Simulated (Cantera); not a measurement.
# Reactions in the system H-K-S

Standard-state values (1 bar) from the NASA 1993 polynomials, evaluated with Cantera. Values are per mole of reaction as written; species without (g) are pure solids or liquids, kept so even where they would boil at 1 bar.

H2S(g) + 2 K(g) = K2S + 2 H(g)

```
T (K)  ΔH° (kJ)  ΔS° (J/K)  ΔG° (kJ)  log10 K
-----  --------  ---------  --------  -------
2173       22.4      -62.7     158.6    -3.81
2198       23.5      -62.1     160.1    -3.81
2223       24.6      -61.6     161.7    -3.80
2248       25.8      -61.1     163.2    -3.79
2273       26.9      -60.6     164.7    -3.79
2298       28.0      -60.2     166.2    -3.78
```
